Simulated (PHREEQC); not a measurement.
0.028 g of hydrous ferric oxide (600 m²/g; 0.2 weak and 0.005 strong sites per Fe, Dzombak-Morel constants, diffuse double layer) in 1 kg of water with 0.001 mol/kgw of an inert sodium salt and 0.0013 mmol/kgw Na2SO4, 0.032 mmol/kgw NaH2PO4 and 0.00059 mmol/kgw NaAsO2, at 25 °C; the pH is set by adding NaOH or the inert anion's acid. No oxygen is let in. The system is closed to CO2. Nothing may precipitate in this run.

Model: ion-association model, wateq4f.dat, run in PHREEQC.

### Question
Predict S sorbed (%) at pH = 4.38, 5.12, 5.5.

### Answer
| pH | S sorbed (%) |
|---|---|
| 4.38 | 42.4 |
| 5.12 | 4.4 |
| 5.5 | 1.0 |

Complexes and solids missing from the database can't appear. H3PO4, which wateq4f.dat lacks, is added to it with the constant of phreeqc.dat.
